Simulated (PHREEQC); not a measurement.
Part of a PHREEQC output (ion-association model, wateq4f.dat) (species under 1e-09 mol/kgw left out):

```
Initial solution 1.

-----------------------------Solution composition------------------------------

	Elements           Molality       Moles

	Ag                3.400e-02   3.400e-02
	Br                5.300e-04   5.300e-04
	K                 5.300e-04   5.300e-04
	N(5)              4.800e-01   4.800e-01
	S(6)              1.700e-02   1.700e-02
	Zn                2.400e-01   2.400e-01

----------------------------Description of solution----------------------------

                                       pH  =   4.375      Charge balance
                                       pe  =   4.000
                        Activity of water  =   0.987
                 Ionic strength (mol/kgw)  =   7.251e-01
                       Mass of water (kg)  =   1.000e+00
                 Total alkalinity (eq/kg)  =  -6.255e-15
                       Temperature (°C)  =  90.00
                  Electrical balance (eq)  =   1.641e-15
 Percent error, 100*(Cat-|An|)/(Cat+|An|)  =   0.00
                               Iterations  =   9
                                  Total H  = 1.110126e+02
                                  Total O  = 5.701430e+01

----------------------------Distribution of species----------------------------

                                               Log       Log       Log    mole V
   Species          Molality    Activity  Molality  Activity     Gamma  cm³/mol

   H+              5.797e-05   4.218e-05    -4.237    -4.375    -0.138      0.00
   OH-             1.536e-08   8.689e-09    -7.814    -8.061    -0.247     (0)
   H2O             5.551e+01   9.871e-01     1.744    -0.006     0.000     18.66
Ag            3.400e-02
   Ag+             3.028e-02   2.185e-02    -1.519    -1.661    -0.142     (0)
   AgNO3           2.451e-03   2.896e-03    -2.611    -2.538     0.073     (0)
   AgSO4-          7.404e-04   5.341e-04    -3.131    -3.272    -0.142     (0)
   AgBr            5.246e-04   6.200e-04    -3.280    -3.208     0.073     (0)
   AgBr2-          1.539e-06   1.110e-06    -5.813    -5.955    -0.142     (0)
Br            5.300e-04
   AgBr            5.246e-04   6.200e-04    -3.280    -3.208     0.073     (0)
   Br-             2.264e-06   1.633e-06    -5.645    -5.787    -0.142     (0)
   AgBr2-          1.539e-06   1.110e-06    -5.813    -5.955    -0.142     (0)
   ZnBr+           2.556e-08   1.844e-08    -7.592    -7.734    -0.142     (0)
K             5.300e-04
   K+              5.232e-04   3.035e-04    -3.281    -3.518    -0.237     (0)
   KSO4-           6.766e-06   4.326e-06    -5.170    -5.364    -0.194     (0)
N(5)          4.800e-01
   NO3-            4.775e-01   2.585e-01    -0.321    -0.588    -0.267     (0)
   AgNO3           2.451e-03   2.896e-03    -2.611    -2.538     0.073     (0)
S(6)          1.700e-02
   ZnSO4           1.027e-02   1.213e-02    -1.989    -1.916     0.073     (0)
   SO4-2           5.569e-03   7.994e-04    -2.254    -3.097    -0.843     (0)
   AgSO4-          7.404e-04   5.341e-04    -3.131    -3.272    -0.142     (0)
   Zn(SO4)2-2      1.930e-04   5.228e-05    -3.714    -4.282    -0.567     (0)
   HSO4-           2.954e-05   1.795e-05    -4.530    -4.746    -0.216     (0)
   KSO4-           6.766e-06   4.326e-06    -5.170    -5.364    -0.194     (0)
Zn            2.400e-01
   Zn+2            2.295e-01   4.293e-02    -0.639    -1.367    -0.728     (0)
   ZnSO4           1.027e-02   1.213e-02    -1.989    -1.916     0.073     (0)
   Zn(SO4)2-2      1.930e-04   5.228e-05    -3.714    -4.282    -0.567     (0)
   ZnOH+           8.749e-05   6.311e-05    -4.058    -4.200    -0.142     (0)
   ZnBr+           2.556e-08   1.844e-08    -7.592    -7.734    -0.142     (0)

------------------------------Saturation indices-------------------------------

  Phase               SI** log IAP   log K(363 K,   1 atm)

  Ag2O             -5.79      5.42   11.21  Ag2O
  AgMetal           4.54     -5.66  -10.20  Ag
  Bianchite        -2.71     -4.50   -1.79  ZnSO4:6H2O
  Bromyrite         2.18     -7.45   -9.62  AgBr
  Goslarite        -2.98     -4.50   -1.53  ZnSO4:7H2O
  H2(g)           -16.75    -20.13   -3.38  H2
  H2O(g)           -0.13     -0.01    0.13  H2O
  O2(g)           -31.79    -34.91   -3.11  O2
  Zincite(c)       -0.90      7.38    8.27  ZnO
  Zincosite        -4.96     -4.46    0.49  ZnSO4
  Zn(NO3)2:6H2O    -6.74     -2.58    4.16  Zn(NO3)2:6H2O
  Zn(OH)2-a        -5.08      7.37   12.45  Zn(OH)2
  Zn(OH)2-b        -4.38      7.37   11.75  Zn(OH)2
  Zn(OH)2-c        -4.83      7.37   12.20  Zn(OH)2
  Zn(OH)2-e        -4.13      7.37   11.50  Zn(OH)2
  Zn(OH)2-g        -4.34      7.37   11.71  Zn(OH)2
  Zn2(OH)2SO4      -4.59      2.91    7.50  Zn2(OH)2SO4
  Zn3O(SO4)2      -12.44     -1.55   10.89  ZnO:2ZnSO4
  Zn4(OH)6SO4     -10.75     17.65   28.40  Zn4(OH)6SO4
  ZnBr2:2H2O      -17.18    -12.95    4.22  ZnBr2:2H2O
  ZnMetal         -30.30     -9.37   20.93  Zn
  ZnO(a)           -3.93      7.38   11.31  ZnO
  ZnSO4:H2O        -2.50     -4.47   -1.97  ZnSO4:H2O

**For a gas, SI = log10(fugacity). Fugacity = pressure * phi / 1 atm.
  For ideal gases, phi = 1.
```

Q: What share of the S does its main species hold, and what mean charge does dissolved S carry?

A: ZnSO4 holds 60 % of the S; over all its species the charge per S is -0.72.

No solid was allowed to form. Examples of supersaturated solids here: Bromyrite. Others may be too. The ionic strength is past about 0.7 mol/kgw, beyond the range of this activity model, so the values are rough. At this temperature some constants are extrapolated from 25 °C, and those without enthalpy data are left unchanged. Rows of some solids may be left out of the saturation table. The pe isn't typed and stays at its default of 4, so the indices of metals, sulfur and redox gases mean little. Solids whose constants lack an enthalpy keep their 25 °C log K in the table.
